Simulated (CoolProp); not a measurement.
The fluid at 298.15 K and 0.173 MPa flows at 1.1 m/s in a round tube of 100 mm bore and 15 µm roughness, fully developed (64/Re and Nu = 3.66 if laminar; Colebrook and Gnielinski if turbulent). The same conditions are run with several fluids, on thermodynamics alone (safety and materials aside).

The numbers come from the reference Helmholtz-energy equation of state of each fluid (R236EA: Rui 2013; R1234yf: Lemmon 2022; methane: Setzmann 1991; R124: de Vries 1995; R152A: Outcalt 1996) in CoolProp.

```tsv
fluid	Reynolds number	Darcy friction factor	pressure drop (Pa/m)	heat-transfer coefficient (W/(m² K))	mass flow (kg/h)
R236EA	114000	0.0183	1.25	29.2	?
R1234yf	73500	0.0199	?	22.1	257
methane	11000	0.0303	0.206	11.2	34.9
R124	85100	0.0193	1.17	?	310
R152A	47300	?	0.628	16.2	149
```

### Question
Some entries are withheld; supply them.

### Answer

- R236EA, mass flow (kg/h): 351
- R1234yf, pressure drop (Pa/m): 0.994
- R124, heat-transfer coefficient (W/(m² K)): 22.3
- R152A, Darcy friction factor: 0.0217

Transport values come from each fluid's own correlations; those of R236EA, R1234yf, R124, R152A are estimates that may be off by 10 % or more.
